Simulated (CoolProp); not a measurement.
The fluid at 392.61 K and 4.09 MPa is throttled through a valve to 1.18 MPa with no heat exchange. The same conditions are run with several fluids, on thermodynamics alone (safety and materials aside).

Computed with CoolProp (reference Helmholtz-energy equation of state of each fluid (R1234ze(Z): Akasaka 2019; n-nonane: Lemmon 2006; R21: Platzer 1990; the fluoroketone C6F12O (FK-5-1-12): McLinden 2015; R1336mzz(E): Akasaka 2023)). The equations of Platzer and Polt are older, rougher fits.

Task: Rank R1234ze(Z), n-nonane, R21, the fluoroketone C6F12O (FK-5-1-12), R1336mzz(E) by temperature change (K), highest first.

Result: n-nonane (+0.9), the fluoroketone C6F12O (FK-5-1-12) (-0.6), R21 (-25.1), R1234ze(Z) (-25.6), R1336mzz(E) (-30.2)

```
fluid                                                     final phase  final density (kg/m³)
-----------------------------------  --------------------------------  ---------------------
R1234ze(Z)                           two-phase, vapour fraction 0.258                    197
n-nonane                                                       liquid                    638
R21                                  two-phase, vapour fraction 0.162                    249
the fluoroketone C6F12O (FK-5-1-12)                            liquid                   1260
R1336mzz(E)                          two-phase, vapour fraction 0.408                    197
```
